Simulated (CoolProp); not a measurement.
Acetone at 293.15 K and 0.00703 MPa is throttled through a valve to 0.0034 MPa with no heat exchange. Each further row changes one setting.

The numbers come from the reference Helmholtz-energy equation of state, Lemmon 2006 in CoolProp. It is a short technical equation, of lower accuracy than the large ones.

```json
[
 {"case": "as stated", "temperature change (K)": "-0.6", "final density (kg/m³)": "___"},
 {"case": "outlet pressure 0.00102 MPa", "temperature change (K)": "___", "final density (kg/m³)": "___"},
 {"case": "outlet pressure 0.00442 MPa", "temperature change (K)": "___", "final density (kg/m³)": "___"}
]
```

Problem. Complete the blanks.

Solution. 
- as stated, final density (kg/m³): 0.0814
- outlet pressure 0.00102 MPa, temperature change (K): -1.0
- outlet pressure 0.00102 MPa, final density (kg/m³): 0.0244
- outlet pressure 0.00442 MPa, temperature change (K): -0.4
- outlet pressure 0.00442 MPa, final density (kg/m³): 0.106
